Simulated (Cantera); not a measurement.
An adiabatic, constant-volume homogeneous reactor starts with CH4 : O2 : N2 = 1 : 1.67 : 17 (molar parts), at 1250 K and 10.0 bar.

Computed with Cantera and GRI-Mech 3.0 (53 species, 325 reactions).

Task: Predict: time of steepest temperature rise; temperature at 2.00 s; equilibrium temperature; x(O2) at 2.00 s; x(CH2O) at 2.00 s; x(H2O2) at 2.00 s; x(CO2) at 2.00 s.

Result: 
```json
{
 "time_of_steepest_temperature_rise": "7.39 ms",
 "temperature at 2.00 s": "2323 K",
 "equilibrium_temperature": "2323 K",
 "x(O2) at 2.00 s": "1.70e-5 (gas-phase equilibrium 1.70e-5)",
 "x(CH2O) at 2.00 s": "1.91e-9 (gas-phase equilibrium 1.91e-9)",
 "x(H2O2) at 2.00 s": "7.39e-9 (gas-phase equilibrium 7.39e-9)",
 "x(CO2) at 2.00 s": "0.0285 (gas-phase equilibrium 0.0285)"
}
```
